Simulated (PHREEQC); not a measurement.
A solution holds 0.0083 mol SrCl2, 0.3 mol Na2SO4 and 0.32 mol NaCl per kg of water, at 25 °C. Closed to the air; pH follows from the charge balance.

The numbers come from PHREEQC with the ion-association model, phreeqc.dat.

Task: Give the saturation index SI = log(IAP/K) of Halite (NaCl), Celestite (SrSO4), before anything precipitates. Which could form?

Result: Halite -2.49; Celestite +2.08. Supersaturated: Celestite.

The ionic strength is past about 0.7 mol/kgw, beyond the range of this activity model, so the values are rough.
